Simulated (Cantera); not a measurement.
A closed system holds: 1 mol C₂H₄, 0.06 mol O₂, 0.36 mol N₂, equilibrated at 0.100 bar.

Method: chemical equilibrium by Gibbs-energy minimisation in Cantera with the NASA 1993 tables (ideal gas, pure condensed phases). Candidate condensed phases: C, C₆H₆, C₇H₈, C₈H₁₈, H₂O; 136 gas species. Kinetics and transport are ignored.

Problem. At 1550 K, list the 7 most abundant gas species with their mole fractions, and the condensed phases.

Solution. H₂ 0.806, N₂ 0.145, CO 0.0484, HCN 0.000508, CH₄ 0.000132, H 8.94e-5, C₂H₂ (acetylene) 1.29e-5. Condensed: C(graphite).
